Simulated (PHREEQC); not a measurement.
Part of a PHREEQC output (ion-association model, phreeqc.dat) (species under 1e-09 mol/kgw left out):

```
Initial solution 1.

-----------------------------Solution composition------------------------------

	Elements           Molality       Moles

	Cl                1.402e-01   1.402e-01
	S(-2)             2.200e-03   2.200e-03
	Zn                7.000e-02   7.000e-02

----------------------------Description of solution----------------------------

                                       pH  =   2.742      Charge balance
                                       pe  =   4.000
    Specific Conductance (µS/cm,  20°C)  = 11493
                        Density (g/cm³)  =   1.00694
                               Volume (L)  =   1.00266
                        Activity of water  =   0.996
                 Ionic strength (mol/kgw)  =   1.970e-01
                       Mass of water (kg)  =   1.000e+00
                 Total alkalinity (eq/kg)  =  -2.100e-04
                       Temperature (°C)  =  20.00
                  Electrical balance (eq)  =   4.270e-13
 Percent error, 100*(Cat-|An|)/(Cat+|An|)  =   0.00
                               Iterations  =   8
                                  Total H  = 1.110170e+02
                                  Total O  = 5.550622e+01

----------------------------Distribution of species----------------------------

                                               Log       Log       Log    mole V
   Species          Molality    Activity  Molality  Activity     Gamma  cm³/mol

   H+              2.267e-03   1.813e-03    -2.644    -2.742    -0.097      0.00
   H2O             5.551e+01   9.965e-01     1.744    -0.002     0.000     18.05
Cl            1.402e-01
   Cl-             1.338e-01   9.615e-02    -0.874    -1.017    -0.144     18.27
   ZnCl+           5.464e-03   3.941e-03    -2.263    -2.404    -0.142    -19.61
   ZnCl2           3.715e-04   3.887e-04    -3.430    -3.410     0.020    112.53
   ZnCl3-          5.639e-05   4.067e-05    -4.249    -4.391    -0.142     15.31
   ZnCl4-2         6.231e-06   1.883e-06    -5.205    -5.725    -0.520    146.51
   ZnOHCl          3.187e-08   3.335e-08    -7.497    -7.477     0.020     (0)
S(-2)         2.200e-03
   Zn(HS)2         1.029e-03   1.076e-03    -2.988    -2.968     0.020     (0)
   H2S             1.427e-04   1.494e-04    -3.845    -3.826     0.020     37.14
   HS-             1.134e-08   8.053e-09    -7.945    -8.094    -0.149     20.72
Zn            7.000e-02
   Zn+2            6.307e-02   1.906e-02    -1.200    -1.720    -0.520    -24.19
   ZnCl+           5.464e-03   3.941e-03    -2.263    -2.404    -0.142    -19.61
   Zn(HS)2         1.029e-03   1.076e-03    -2.988    -2.968     0.020     (0)
   ZnCl2           3.715e-04   3.887e-04    -3.430    -3.410     0.020    112.53
   ZnCl3-          5.639e-05   4.067e-05    -4.249    -4.391    -0.142     15.31
   ZnCl4-2         6.231e-06   1.883e-06    -5.205    -5.725    -0.520    146.51
   ZnOHCl          3.187e-08   3.335e-08    -7.497    -7.477     0.020     (0)
   ZnOH+           1.043e-08   7.810e-09    -7.982    -8.107    -0.126     (0)

------------------------------Saturation indices-------------------------------

  Phase               SI** log IAP   log K(293 K,   1 atm)

  H2(g)           -13.52    -16.61   -3.09  H2
  H2O(g)           -1.64     -0.00    1.63  H2O
  H2S(g)           -2.83    -10.84   -8.00  H2S
  O2(g)           -57.95    -60.80   -2.85  O2
  Sphalerite        4.65     -7.07  -11.72  ZnS
  Sulfur            4.66      9.66    5.00  S
  Zn(OH)2(e)       -7.74      3.76   11.50  Zn(OH)2

**For a gas, SI = log10(fugacity). Fugacity = pressure * phi / 1 atm.
  For ideal gases, phi = 1.
```

**Question.** What share of the S does its main species hold, and what mean charge does dissolved S carry?

**Answer.** Zn(HS)2 holds 94 % of the S; over all its species the charge per S is 0.00.

This is a speciation only: nothing precipitates in the calculation. Saturation is exceeded, for instance for Sphalerite (slow to form); the values hold only as long as no solid forms. Complexes and solids missing from the database can't appear. Rows of some solids may be left out of the saturation table. The pe isn't typed and stays at its default of 4, so the indices of metals, sulfur and redox gases mean little. The printed conductance leaves out ions that have no diffusion coefficient in the database.
